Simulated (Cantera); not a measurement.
A Cantera script and what it prints.

```python
import numpy as np
import cantera as ct

gas_names = """
    VO2 NO
""".split()
cond_names = """
    VN(s) VO(s) VO(L)
""".split()


# ... load() reads the species with a 1 bar reference pressure and builds the phases ...
species = {s.name: s for s in load("nasa_gas.yaml", gas_names) + load("nasa_condensed.yaml", cond_names)}
# Each term lists the table entries of one substance; the one whose range holds T is used.
reactions = {
    'VN + 2 VO2(g) = 3 VO + NO(g)':
        [(-1, ['VN(s)']), (-2, ['VO2']), (3, ['VO(s)', 'VO(L)']), (1, ['NO'])],
}


def pick(names, T):
    return next(species[n] for n in names if species[n].thermo.min_temp <= T <= species[n].thermo.max_temp)


results = []
for label, terms in reactions.items():
    print(label)
    print("     T/K   dH/kJ  dS/(J/K)   dG/kJ   log10 K")
    for T in [300, 1425, 1525, 1625, 1725, 1825, 1925, 2025, 2125, 2225]:
        used = [(nu, pick(names, T)) for nu, names in terms]
        dH = sum(nu * s.thermo.h(T) for nu, s in used) / 1e6
        dS = sum(nu * s.thermo.s(T) for nu, s in used) / 1e3
        dG = dH - T * dS / 1e3
        logK = -dG * 1e6 / (ct.gas_constant * T * np.log(10))
        results.append((label, T, dH, dS, dG, logK, [s.name for _, s in used]))
        print(f"{T:8g} {dH:8.1f} {dS:8.1f} {dG:8.1f} {logK:8.2f}")
```

Result:

```
VN + 2 VO2(g) = 3 VO + NO(g)
     T/K   dH/kJ  dS/(J/K)   dG/kJ   log10 K
     300   -521.6   -239.6   -449.7    78.30
    1425   -467.5   -169.5   -225.9     8.28
    1525   -460.9   -165.0   -209.2     7.17
    1625   -453.8   -160.5   -192.9     6.20
    1725   -446.5   -156.1   -177.1     5.36
    1825   -438.7   -151.8   -161.7     4.63
    1925   -430.7   -147.5   -146.8     3.98
    2025   -422.3   -143.2   -132.2     3.41
    2125   -253.0    -61.2   -123.0     3.02
    2225   -248.6    -59.2   -117.0     2.75
```

Standard-state values (1 bar) from the NASA 1993 polynomials, evaluated with Cantera. VN, VO: taken at fixed stoichiometry. Condensed species are held in their standard states even where they would react or evaporate.
